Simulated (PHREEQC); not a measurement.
PHREEQC input (ion-association model, wateq4f.dat):

```
SOLUTION 1
  temp 5
  units mol/kgw
  pH 7 charge
  Si 0.019
  F 0.114
  N(-3) 0.038
  As(5) 0.0033
END
```

Output (species under 1e-12 mol/kgw left out):

```
Initial solution 1.

-----------------------------Solution composition------------------------------

	Elements           Molality       Moles

	As(5)             3.300e-03   3.300e-03
	F                 1.140e-01   1.140e-01
	N(-3)             3.800e-02   3.800e-02
	Si                1.900e-02   1.900e-02

----------------------------Description of solution----------------------------

                                       pH  =   2.657      Charge balance
                                       pe  =   4.000
                        Activity of water  =   0.999
                 Ionic strength (mol/kgw)  =   5.920e-02
                       Mass of water (kg)  =   1.000e+00
                 Total alkalinity (eq/kg)  =  -7.930e-02
                       Temperature (°C)  =   5.00
                  Electrical balance (eq)  =  -3.670e-12
 Percent error, 100*(Cat-|An|)/(Cat+|An|)  =  -0.00
                               Iterations  =  11
                                  Total H  = 1.111775e+02
                                  Total O  = 5.552100e+01

----------------------------Distribution of species----------------------------

                                               Log       Log       Log    mole V
   Species          Molality    Activity  Molality  Activity     Gamma  cm³/mol

   H+              2.592e-03   2.205e-03    -2.586    -2.657    -0.070      0.00
   OH-             1.042e-12   8.393e-13   -11.982   -12.076    -0.094     (0)
   H2O             5.551e+01   9.989e-01     1.744    -0.000     0.000     18.02
As(5)         3.300e-03
   H2AsO4-         2.561e-03   2.091e-03    -2.592    -2.680    -0.088     (0)
   H3AsO4          7.393e-04   7.495e-04    -3.131    -3.125     0.006     (0)
   HAsO4-2         1.343e-07   5.977e-08    -6.872    -7.224    -0.352     (0)
F             1.140e-01
   SiF6-2          1.860e-02   8.414e-03    -1.730    -2.075    -0.345     (0)
   HF              1.522e-03   1.543e-03    -2.818    -2.812     0.006     (0)
   F-              8.175e-04   6.581e-04    -3.088    -3.182    -0.094     (0)
   H2F2            1.217e-05   1.234e-05    -4.915    -4.909     0.006     (0)
   HF2-            3.930e-06   3.164e-06    -5.406    -5.500    -0.094     (0)
N(-3)         3.800e-02
   NH4+            3.800e-02   3.103e-02    -1.420    -1.508    -0.088     (0)
   NH3             1.757e-09   1.757e-09    -8.755    -8.755     0.000     (0)
Si            1.900e-02
   SiF6-2          1.860e-02   8.414e-03    -1.730    -2.075    -0.345     (0)
   H4SiO4          3.952e-04   4.007e-04    -3.403    -3.397     0.006     (0)
   H3SiO4-         1.491e-11   1.208e-11   -10.827   -10.918    -0.091     (0)

------------------------------Saturation indices-------------------------------

  Phase               SI** log IAP   log K(278 K,   1 atm)

  As2O5(cr)       -14.88     -6.25    8.63  As2O5
  Chalcedony        0.40     -3.40   -3.80  SiO2
  Cristobalite      0.48     -3.40   -3.88  SiO2
  H2(g)           -13.31    -16.37   -3.06  H2
  H2O(g)           -2.07     -0.00    2.06  H2O
  NH3(g)          -10.96     -8.76    2.20  NH3
  O2(g)           -63.84    -66.56   -2.71  O2
  Quartz            0.90     -3.40   -4.30  SiO2
  Silicagel        -0.14     -3.40   -3.25  SiO2
  SiO2(a)          -0.51     -3.40   -2.89  SiO2

**For a gas, SI = log10(fugacity). Fugacity = pressure * phi / 1 atm.
  For ideal gases, phi = 1.
```

This is a speciation only: nothing precipitates in the calculation. Saturation is exceeded, for instance for Quartz (slow to form), Chalcedony (slow to form); the values hold only as long as no solid forms. Complexes and solids missing from the database can't appear. Away from 25 °C the constants follow the database's enthalpies or fits; those with neither stay at their 25 °C values. SiF6-2 is the database's only silicon fluoride. Rows of some solids may be left out of the saturation table. The pe isn't typed and stays at its default of 4, so the indices of metals, sulfur and redox gases mean little. Solids whose constants lack an enthalpy keep their 25 °C log K in the table.
